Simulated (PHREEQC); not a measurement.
Model water analysis in mg/L, 75 °C, pH 3.74, pe 8.9: Na 29.8; K 2.58; Ca 105; Mg 12.1; Cl 54.2; S(6) as SO4 297; Al 0.0241; Mn(2) 0.887.

Valence states are taken as typed.

Equilibrium calculation in PHREEQC: ion-association model, phreeqc.dat.

Give the saturation index SI = log(IAP/K) of Gypsum (CaSO4:2H2O), Gibbsite (Al(OH)3), Al(OH)3(a) (Al(OH)3), before anything precipitates. Which could form?

Gypsum -0.99; Gibbsite -1.71; Al(OH)3(a) -4.01. All of them are undersaturated. (pH 3.74.)

Away from 25 °C the constants follow the database's enthalpies or fits; those with neither stay at their 25 °C values.

A positive SI says that a solid can form, not how fast.
